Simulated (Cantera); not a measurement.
**Stirred combustor or abatement burner**

A perfectly stirred reactor is fed with 8.20 % CH₄, 19.3 % O₂, 72.5 % N₂, at 0.840 bar; it is adiabatic with a 700 K inlet, and is followed from long to short residence time, starting on the burning branch (τ in s: 0.17, 0.053, 0.016, 0.0051, 0.0016, 0.00049, 0.00015, 4.7e-05, 1.5e-05).

Cantera simulation using GRI-Mech 3.0 (53 species, 325 reactions); the numbers are that mechanism's predictions, not measurements.

| τ (s) | T (K) | x CH₄ | x O₂ | x C₂H₂ | x CO₂ | x CH₂O | x H₂O₂ |
|---|---|---|---|---|---|---|---|
| 0.17 | 2303 | 1.19e-6 | 0.0290 | 1.95e-11 | 0.0752 | 2.16e-7 | 1.09e-7 |
| 0.053 | 2298 | 3.52e-6 | 0.0300 | 1.51e-10 | 0.0746 | 6.44e-7 | 1.10e-7 |
| 0.016 | 2278 | 9.88e-6 | 0.0314 | 8.87e-10 | 0.0729 | 1.80e-6 | 1.10e-7 |
| 0.0051 | 2232 | 2.39e-5 | 0.0334 | 3.08e-9 | 0.0694 | 4.23e-6 | 1.19e-7 |
| 0.0016 | 2155 | 5.67e-5 | 0.0362 | 8.81e-9 | 0.0642 | 9.35e-6 | 1.52e-7 |
| 0.00049 | 2054 | 0.000148 | 0.0400 | 3.05e-8 | 0.0579 | 2.20e-5 | 2.19e-7 |
| 0.00015 | 1944 | 0.000462 | 0.0454 | 1.68e-7 | 0.0499 | 5.99e-5 | 3.27e-7 |
| 4.7e-5 | 1805 | 0.00236 | 0.0602 | 3.16e-6 | 0.0324 | 0.000246 | 5.28e-7 |
| 1.5e-5 | 700 | 0.0820 | 0.193 | <1e-12 | <1e-12 | <1e-12 | <1e-12 |
x: mole fraction; the columns are a selection and need not sum to one.
